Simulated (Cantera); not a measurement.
# Equilibrium for abatement and gas-phase synthesis: NF3 + O2 + SO2

Charge: 1 mol NF3, 0.47 mol O2, a varied amount of SO2, equilibrated at 1398 K and 0.000110 bar.

Cantera equilibrium calculation (NASA polynomials, part measured and part estimated; ideal gas, pure solids and liquids). Candidate condensed phases: S; 35 gas species. The tables' values for SOF2, SF3 are old estimates; treat these amounts as uncertain. Rates play no part.

| n(SO2) (mol) | x F | x N2 | x O2 | x SO2 | x SO2F2 | x SOF2 |
|---|---|---|---|---|---|---|
| 0.076 | 0.735 | 0.126 | 0.120 | 0.00821 | 0.00797 | 0.00295 |
| 0.14 | 0.717 | 0.126 | 0.121 | 0.0156 | 0.0144 | 0.00529 |
| 0.2 | 0.701 | 0.126 | 0.122 | 0.0228 | 0.0201 | 0.00738 |
| 0.26 | 0.685 | 0.126 | 0.123 | 0.0304 | 0.0256 | 0.00936 |
| 0.32 | 0.670 | 0.126 | 0.124 | 0.0383 | 0.0308 | 0.0112 |
| 0.38 | 0.655 | 0.125 | 0.124 | 0.0464 | 0.0358 | 0.0130 |
| 0.45 | 0.637 | 0.125 | 0.125 | 0.0563 | 0.0411 | 0.0149 |
| 0.51 | 0.623 | 0.124 | 0.125 | 0.0650 | 0.0454 | 0.0164 |
| 0.57 | 0.609 | 0.124 | 0.126 | 0.0740 | 0.0493 | 0.0178 |
x: gas mole fraction; nothing condenses.

From 0.076 mol SO2 to 0.57 mol SO2 nothing is condensed.
